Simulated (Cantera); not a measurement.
A perfectly stirred reactor is fed with C2H4 : O2 : N2 = 0.0063 : 0.034 : 1 (molar parts), at 14.8 atm; it is held at 1298 K, and followed from long to short residence time.

Computed with Cantera and GRI-Mech 3.0 (53 species, 325 reactions). GRI-Mech 3.0 was tuned for natural gas; its chemistry of ethylene as a main component is partial and can be far from experiment. The pressure lies above the range GRI-Mech 3.0 was tuned for (to about 10 atm). The temperature is held fixed by assumption; the heat of reaction is taken as removed at once.

**Question.** Predict: x(C2H4) at τ = 7.10 s; x(O2) at τ = 7.10 s; x(CH2O) at τ = 7.10 s; x(H2) at τ = 7.10 s; x(CH3) at τ = 7.10 s; x(C2H4) at τ = 41.0 ms; x(O2) at τ = 41.0 ms; x(CH2O) at τ = 41.0 ms; x(H2) at τ = 41.0 ms; x(CH3) at τ = 41.0 ms.

**Answer.** x(C2H4) at τ = 7.10 s: 1.25e-6
x(O2) at τ = 7.10 s: 0.0145
x(CH2O) at τ = 7.10 s: 5.65e-8
x(H2) at τ = 7.10 s: 1.87e-7
x(CH3) at τ = 7.10 s: 3.74e-9
x(C2H4) at τ = 41.0 ms: 4.96e-5
x(O2) at τ = 41.0 ms: 0.0153
x(CH2O) at τ = 41.0 ms: 4.61e-6
x(H2) at τ = 41.0 ms: 1.85e-5
x(CH3) at τ = 41.0 ms: 5.78e-7
